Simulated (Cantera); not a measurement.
An isothermal, constant-pressure homogeneous reactor starts with C₂H₄ : O₂ : N₂ = 0.0083 : 0.0024 : 1 (molar parts), equivalence ratio 10, at 1350 K and 2550 Torr. Integrator tolerance rtol = 1e-08.

Detailed kinetics in Cantera: GRI-Mech 3.0 (53 species, 325 reactions). GRI-Mech 3.0 was tuned for natural gas; its chemistry of ethylene as a main component is partial and can be far from experiment. GRI-Mech 3.0 stops at C3 and has no aromatics, soot or wall deposition, so with more carbon than oxygen in the feed, carbon stays in small species such as C2H2 where larger ones or solid carbon would form.

Q: What does this change do: N2 1 to 0.57 parts?

A: 
| quantity | before | after |
|---|---|---|
| x(C₂H₄) at 10.0 s | 0.000212 (gas-phase equilibrium 2.80e-5) | 0.000586 (gas-phase equilibrium 0.000114) |
| x(O₂) at 10.0 s | <1e-12 (gas-phase equilibrium <1e-12) | <1e-12 (gas-phase equilibrium <1e-12) |
| x(C₂H) at 10.0 s | 5.91e-11 (gas-phase equilibrium 4.91e-12) | 7.85e-11 (gas-phase equilibrium 9.62e-12) |
| x(CO) at 10.0 s | 0.00339 (gas-phase equilibrium 0.00470) | 0.00607 (gas-phase equilibrium 0.00813) |
| x(H₂O) at 10.0 s | 0.00103 (gas-phase equilibrium 4.16e-9) | 0.00158 (gas-phase equilibrium 9.43e-9) |
| x(CH₄) at 10.0 s | 0.000915 (gas-phase equilibrium 0.000402) | 0.00188 (gas-phase equilibrium 0.00132) |
